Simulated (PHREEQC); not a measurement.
Part of a PHREEQC output (ion-association model, phreeqc.dat) (species under 1e-09 mol/kgw left out):

```
Initial solution 1.

-----------------------------Solution composition------------------------------

	Elements           Molality       Moles

	B                 6.900e-03   6.900e-03
	Cu(2)             2.700e-01   2.700e-01
	F                 2.760e-02   2.760e-02
	N(5)              5.400e-01   5.400e-01
	Na                4.400e-04   4.400e-04
	S(6)              2.200e-04   2.200e-04

----------------------------Description of solution----------------------------

                                       pH  =   2.248      Charge balance
                                       pe  =   4.000
    Specific Conductance (µS/cm,  10°C)  = 27502
                        Density (g/cm³)  =   1.04198
                               Volume (L)  =   1.00898
                        Activity of water  =   0.986
                 Ionic strength (mol/kgw)  =   8.163e-01
                       Mass of water (kg)  =   1.000e+00
                 Total alkalinity (eq/kg)  =  -2.760e-02
                       Temperature (°C)  =  10.00
                  Electrical balance (eq)  =   3.837e-13
 Percent error, 100*(Cat-|An|)/(Cat+|An|)  =   0.00
                               Iterations  =  11
                                  Total H  = 1.110264e+02
                                  Total O  = 5.713062e+01

----------------------------Distribution of species----------------------------

                                               Log       Log       Log    mole V
   Species          Molality    Activity  Molality  Activity     Gamma  cm³/mol

   H+              7.494e-03   5.643e-03    -2.125    -2.248    -0.123      0.00
   H2O             5.551e+01   9.859e-01     1.744    -0.006     0.000     18.02
B             6.900e-03
   BF4-            5.414e-03   4.161e-03    -2.266    -2.381    -0.114     (0)
   H3BO3           9.700e-04   1.171e-03    -3.013    -2.932     0.082     37.81
   BF3OH-          4.220e-04   3.243e-04    -3.375    -3.489    -0.114     (0)
   BF2(OH)2-       9.346e-05   7.182e-05    -4.029    -4.144    -0.114     (0)
   BF(OH)3-        2.770e-07   2.128e-07    -6.558    -6.672    -0.114     (0)
Cu(2)         2.700e-01
   Cu+2            2.692e-01   6.027e-02    -0.570    -1.220    -0.650    -25.35
   CuF+            6.654e-04   5.113e-04    -3.177    -3.291    -0.114     (0)
   CuSO4           1.304e-04   1.573e-04    -3.885    -3.803     0.082     10.72
   CuOH+           1.694e-07   1.053e-07    -6.771    -6.978    -0.206     (0)
   Cu2(OH)2+2      2.899e-09   1.011e-09    -8.538    -8.995    -0.458     (0)
F             2.760e-02
   BF4-            5.414e-03   4.161e-03    -2.266    -2.381    -0.114     (0)
   HF              2.911e-03   3.512e-03    -2.536    -2.454     0.082     11.64
   F-              8.973e-04   5.389e-04    -3.047    -3.268    -0.221     -0.97
   CuF+            6.654e-04   5.113e-04    -3.177    -3.291    -0.114     (0)
   BF3OH-          4.220e-04   3.243e-04    -3.375    -3.489    -0.114     (0)
   BF2(OH)2-       9.346e-05   7.182e-05    -4.029    -4.144    -0.114     (0)
   HF2-            8.171e-06   6.279e-06    -5.088    -5.202    -0.114     21.80
   BF(OH)3-        2.770e-07   2.128e-07    -6.558    -6.672    -0.114     (0)
   NaF             8.240e-08   9.943e-08    -7.084    -7.002     0.082      6.55
N(5)          5.400e-01
   NO3-            5.400e-01   3.116e-01    -0.268    -0.506    -0.239     28.59
Na            4.400e-04
   Na+             4.399e-04   3.206e-04    -3.357    -3.494    -0.137     -1.25
   NaF             8.240e-08   9.943e-08    -7.084    -7.002     0.082      6.55
   NaSO4-          3.092e-08   2.073e-08    -7.510    -7.683    -0.174     21.81
S(6)          2.200e-04
   CuSO4           1.304e-04   1.573e-04    -3.885    -3.803     0.082     10.72
   SO4-2           8.209e-05   1.426e-05    -4.086    -4.846    -0.760     14.60
   HSO4-           7.499e-06   5.763e-06    -5.125    -5.239    -0.114     39.59
   NaSO4-          3.092e-08   2.073e-08    -7.510    -7.683    -0.174     21.81

------------------------------Saturation indices-------------------------------

  Phase               SI** log IAP   log K(283 K,   1 atm)

  H2(g)           -12.52    -15.58   -3.05  H2
  H2O(g)           -1.92     -0.01    1.91  H2O
  O2(g)           -63.57    -66.33   -2.77  O2

**For a gas, SI = log10(fugacity). Fugacity = pressure * phi / 1 atm.
  For ideal gases, phi = 1.
```

Question: What share of the B does its main species hold, and what mean charge does dissolved B carry?

Answer: BF4- holds 78 % of the B; over all its species the charge per B is -0.86.

No solid was allowed to form. Caution: at this ionic strength the ion-association model is outside its range; a Pitzer model would be the better tool where its parameters exist. Constants without temperature data keep their 25 °C values here. Real BF4- forms and hydrolyses slowly; the run takes it at equilibrium. Rows of some solids may be left out of the saturation table. The pe isn't typed and stays at its default of 4, so the indices of metals, sulfur and redox gases mean little. Solids whose constants lack an enthalpy keep their 25 °C log K in the table.
